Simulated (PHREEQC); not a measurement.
**Cooling-tower water (model solution)**

Synthetic water in mg/kgw, 25 °C, pH 7.07, pe 2.1: Na 226; K 0.000113; Ca 92; Mg 48; Cl 495; S(6) as SO4 72.3; Alkalinity as HCO3 170; Ba 2.75; Br 0.388; N(-3) as NH4 8.97.

Valence states are taken as typed.

Model: ion-association model, phreeqc.dat, run in PHREEQC.

- ionic strength = 0.0228 mol/kgw
- specific conductance = 2000 µS/cm
- charge-balance error = 1.8 %

```tsv
species	molality	activity	log γ
Cl-	0.0140	0.0120	-0.065
Na+	0.00980	0.00850	-0.062
HCO3-	0.00268	0.00233	-0.061
Ca+2	0.00218	0.00125	-0.243
Mg+2	0.00186	0.00108	-0.237
SO4-2	0.000579	0.000327	-0.248
NH4+	0.000492	0.000421	-0.069
CO2	0.000444	0.000447	0.002
MgSO4	8.20e-5	8.25e-5	0.002
```

This is a speciation only: nothing precipitates in the calculation. The solution is supersaturated, for example in Barite, so a real one may precipitate; this is no full list. Species that the database lacks are ignored.
